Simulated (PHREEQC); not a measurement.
PHREEQC input (ion-association model, phreeqc.dat):

```
SOLUTION 1
  temp 15
  units mol/kgw
  pH 7 charge
  Cl 0.16
  S(6) 0.043
  K 0.086
  Si 1.2e-06
END
```

Output (species under 1e-12 mol/kgw left out):

```
Initial solution 1.

-----------------------------Solution composition------------------------------

	Elements           Molality       Moles

	Cl                1.600e-01   1.600e-01
	K                 8.600e-02   8.600e-02
	S(6)              4.300e-02   4.300e-02
	Si                1.200e-06   1.200e-06

----------------------------Description of solution----------------------------

                                       pH  =   0.990      Charge balance
                                       pe  =   4.000
    Specific Conductance (µS/cm,  15°C)  = 40601
                        Density (g/cm³)  =   1.00729
                               Volume (L)  =   1.00600
                        Activity of water  =   0.993
                 Ionic strength (mol/kgw)  =   2.233e-01
                       Mass of water (kg)  =   1.000e+00
                 Total alkalinity (eq/kg)  =  -1.600e-01
                       Temperature (°C)  =  15.00
                  Electrical balance (eq)  =  -2.072e-12
 Percent error, 100*(Cat-|An|)/(Cat+|An|)  =  -0.00
                               Iterations  =   8
                                  Total H  = 1.111724e+02
                                  Total O  = 5.567822e+01

----------------------------Distribution of species----------------------------

                                               Log       Log       Log    mole V
   Species          Molality    Activity  Molality  Activity     Gamma  cm³/mol

   H+              1.285e-01   1.023e-01    -0.891    -0.990    -0.099      0.00
   H2O             5.551e+01   9.929e-01     1.744    -0.003     0.000     18.03
Cl            1.600e-01
   Cl-             1.600e-01   1.138e-01    -0.796    -0.944    -0.148     18.06
K             8.600e-02
   K+              8.463e-02   5.984e-02    -1.072    -1.223    -0.151      8.98
   KSO4-           1.374e-03   1.020e-03    -2.862    -2.991    -0.129     34.15
S(6)          4.300e-02
   HSO4-           3.145e-02   2.346e-02    -1.502    -1.630    -0.127     39.82
   SO4-2           1.017e-02   2.907e-03    -1.993    -2.537    -0.544     14.41
   KSO4-           1.374e-03   1.020e-03    -2.862    -2.991    -0.129     34.15
Si            1.200e-06
   H4SiO4          1.200e-06   1.263e-06    -5.921    -5.898     0.022     53.05

------------------------------Saturation indices-------------------------------

  Phase               SI** log IAP   log K(288 K,   1 atm)

  Chalcedony       -2.22     -5.89   -3.67  SiO2
  H2(g)           -10.01    -13.09   -3.07  H2
  H2O(g)           -1.77     -0.00    1.77  H2O
  O2(g)           -66.74    -69.55   -2.81  O2
  Quartz           -1.76     -5.89   -4.13  SiO2
  SiO2(a)          -3.10     -5.89   -2.80  SiO2
  Sylvite          -3.02     -2.17    0.85  KCl

**For a gas, SI = log10(fugacity). Fugacity = pressure * phi / 1 atm.
  For ideal gases, phi = 1.
```

This is a speciation only: nothing precipitates in the calculation. Rows of some solids may be left out of the saturation table. The pe isn't typed and stays at its default of 4, so the indices of metals, sulfur and redox gases mean little. Solids whose constants lack an enthalpy keep their 25 °C log K in the table.
